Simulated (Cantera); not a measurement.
Cantera with NASA thermochemical tables; ideal gases at 1 bar, condensed phases pure. Values are per mole of reaction as written; species without (g) are pure solids or liquids, kept so even where they would boil at 1 bar. TiC, TiO: taken at fixed stoichiometry.

Question: Between 1023 and 2523 K, where is each reaction favourable under standard conditions?
- 8 TiO + C₆H₆(g) ⇌ 2 CH₃(g) + 4 TiC + 4 TiO₂
- CO(g) + TiO + 2 H(g) ⇌ 2 OH(g) + TiC

Answer: 
- 8 TiO + C₆H₆(g) ⇌ 2 CH₃(g) + 4 TiC + 4 TiO₂: ΔG° is -112 kJ at 1023 K and -171 kJ at 2523 K; it stays negative (K > 1). ΔH° is -204 kJ and ΔS° -13 J/K at 2523 K.
- CO(g) + TiO + 2 H(g) ⇌ 2 OH(g) + TiC: ΔG° is 192 kJ at 1023 K and 362 kJ at 2523 K; it stays positive (K < 1). ΔH° is 23 kJ and ΔS° -134 J/K at 2523 K.
